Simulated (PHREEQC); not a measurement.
Predominance of As at 25 °C: total As 0.0004 mol/kgw, in an inert sodium salt; pH is set by adding NaOH or an inert acid, and the ionic strength runs from 0.10 to 0.25 mol/kgw over the map. No CO2 enters from the air. The second axis is pe, inside the stability field of water, with full redox equilibrium. The run lets Arsenolite, As_native precipitate or redissolve, and no other solid.  Each point names the form that holds most of the As.

The numbers come from PHREEQC with the ion-association model, wateq4f.dat.

### Question
At pe = 8, how does the predominant form change with pH (grid from 1 to 12, step 1)?

### Answer
H3AsO3 (aq) at pH 1; H3AsO4 (aq) at pH 2; H2AsO4- at pH 3 to 6; HAsO4-2 at pH 7 to 11; AsO4-3 at pH 12.

### Question
At pe = 3.5, how does the predominant form change with pH (grid from 1 to 13, step 1)?

### Answer
H3AsO3 (aq) at pH 1 to 4; H2AsO4- at pH 5 to 6; HAsO4-2 at pH 7 to 11; AsO4-3 at pH 12 to 13.

Phases and species missing from the database can't appear, and slow reactions may keep a real system off this map.
